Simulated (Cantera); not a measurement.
A Cantera script and what it prints.

```python
import numpy as np
import cantera as ct

gas_names = """
    H2 H2O2
""".split()
cond_names = """
    V2O3(s) V2O3(L) VO(s) VO(L)
""".split()


def load(file, names, dense=False):
    # The tables refer to 1 bar. Condensed volumes are neglected.
    table = {s.name: s for s in ct.Species.list_from_file(file)}
    out = []
    for n in names:
        d = dict(table[n].input_data)
        d["thermo"] = dict(d["thermo"], **{"reference-pressure": 1e5})
        if dense:
            d["equation-of-state"] = {"model": "constant-volume", "density": "1e6 g/cm^3"}
        out.append(ct.Species.from_dict(d))
    return out


species = {s.name: s for s in load("nasa_gas.yaml", gas_names) + load("nasa_condensed.yaml", cond_names)}
# Each term lists the table entries of one substance; the one whose range holds T is used.
reactions = {
    '2 V2O3 + H2(g) = 4 VO + H2O2(g)':
        [(-2, ['V2O3(s)', 'V2O3(L)']), (-1, ['H2']), (4, ['VO(s)', 'VO(L)']), (1, ['H2O2'])],
}


def pick(names, T):
    return next(species[n] for n in names if species[n].thermo.min_temp <= T <= species[n].thermo.max_temp)


results = []
for label, terms in reactions.items():
    print(label)
    print("     T/K   dH/kJ  dS/(J/K)   dG/kJ   log10 K")
    for T in [300, 1598, 1798, 1998, 2198, 2398, 2598]:
        used = [(nu, pick(names, T)) for nu, names in terms]
        dH = sum(nu * s.thermo.h(T) for nu, s in used) / 1e6
        dS = sum(nu * s.thermo.s(T) for nu, s in used) / 1e3
        dG = dH - T * dS / 1e3
        logK = -dG * 1e6 / (ct.gas_constant * T * np.log(10))
        results.append((label, T, dH, dS, dG, logK, [s.name for _, s in used]))
        print(f"{T:8g} {dH:8.1f} {dS:8.1f} {dG:8.1f} {logK:8.2f}")
```

Result:

```
2 V2O3 + H2(g) = 4 VO + H2O2(g)
     T/K   dH/kJ  dS/(J/K)   dG/kJ   log10 K
     300    574.1     63.7    555.0   -96.63
    1598    566.6     47.2    491.1   -16.05
    1798    567.6     47.8    481.6   -13.99
    1998    568.4     48.2    472.0   -12.34
    2198    778.6    150.3    448.4   -10.65
    2398    533.7     45.5    424.7    -9.25
    2598    529.4     43.8    415.7    -8.36
```

Source: NASA polynomial tables (part measured, part estimated), evaluated in Cantera. VO: taken at fixed stoichiometry. Condensed species are held in their standard states even where they would react or evaporate.
